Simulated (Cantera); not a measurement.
An adiabatic, constant-volume homogeneous reactor starts with 4.34 % C2H4, 20.1 % O2, 75.6 % N2, equivalence ratio 0.65, at 1250 K and 10.0 bar.

Model: GRI-Mech 3.0 (53 species, 325 reactions), integrated in Cantera. GRI-Mech 3.0 was tuned for natural gas; its chemistry of ethylene as a main component is partial and can be far from experiment.

Predict: time of steepest temperature rise; temperature at 9.00 s; equilibrium temperature; x(O2) at 9.00 s; x(HCO) at 9.00 s; x(NO2) at 9.00 s.


```
Item                                                                 Value
---------------------------------  ---------------------------------------
time of steepest temperature rise                                 0.295 ms
temperature at 9.00 s                                               2839 K
equilibrium temperature                                             2839 K
x(O2) at 9.00 s                      0.0616 (gas-phase equilibrium 0.0616)
x(HCO) at 9.00 s                   1.89e-8 (gas-phase equilibrium 1.89e-8)
x(NO2) at 9.00 s                   3.45e-5 (gas-phase equilibrium 3.45e-5)
```
